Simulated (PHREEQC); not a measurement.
PHREEQC input (ion-association model, wateq4f.dat):

```
SOLUTION 1
  temp 65
  units mol/kgw
  pH 7 charge
  N(5) 0.0012
  Cl 0.198
  Mg 0.099
END
```

Output (species under 1e-12 mol/kgw left out):

```
Initial solution 1.

-----------------------------Solution composition------------------------------

	Elements           Molality       Moles

	Cl                1.980e-01   1.980e-01
	Mg                9.900e-02   9.900e-02
	N(5)              1.200e-03   1.200e-03

----------------------------Description of solution----------------------------

                                       pH  =   3.035      Charge balance
                                       pe  =   4.000
                        Activity of water  =   0.995
                 Ionic strength (mol/kgw)  =   2.982e-01
                       Mass of water (kg)  =   1.000e+00
                 Total alkalinity (eq/kg)  =  -1.200e-03
                       Temperature (°C)  =  65.00
                  Electrical balance (eq)  =   1.492e-14
 Percent error, 100*(Cat-|An|)/(Cat+|An|)  =   0.00
                               Iterations  =   5
                                  Total H  = 1.110136e+02
                                  Total O  = 5.550982e+01

----------------------------Distribution of species----------------------------

                                               Log       Log       Log    mole V
   Species          Molality    Activity  Molality  Activity     Gamma  cm³/mol

   H+              1.200e-03   9.234e-04    -2.921    -3.035    -0.114      0.00
   OH-             1.979e-10   1.297e-10    -9.703    -9.887    -0.184     (0)
   H2O             5.551e+01   9.949e-01     1.744    -0.002     0.000     18.37
Cl            1.980e-01
   Cl-             1.980e-01   1.311e-01    -0.703    -0.883    -0.179     (0)
Mg            9.900e-02
   Mg+2            9.900e-02   2.849e-02    -1.004    -1.545    -0.541     (0)
   MgOH+           3.697e-09   2.693e-09    -8.432    -8.570    -0.138     (0)
N(5)          1.200e-03
   NO3-            1.200e-03   7.668e-04    -2.921    -3.115    -0.195     (0)

------------------------------Saturation indices-------------------------------

  Phase               SI** log IAP   log K(338 K,   1 atm)

  Brucite          -9.97      4.52   14.49  Mg(OH)2
  H2(g)           -14.07    -17.37   -3.30  H2
  H2O(g)           -0.60     -0.00    0.60  H2O
  O2(g)           -43.18    -46.26   -3.08  O2

**For a gas, SI = log10(fugacity). Fugacity = pressure * phi / 1 atm.
  For ideal gases, phi = 1.
```

Precipitation was switched off in this run. Constants without temperature data keep their 25 °C values here. Rows of some solids may be left out of the saturation table. The pe isn't typed and stays at its default of 4, so the indices of metals, sulfur and redox gases mean little. Solids whose constants lack an enthalpy keep their 25 °C log K in the table.
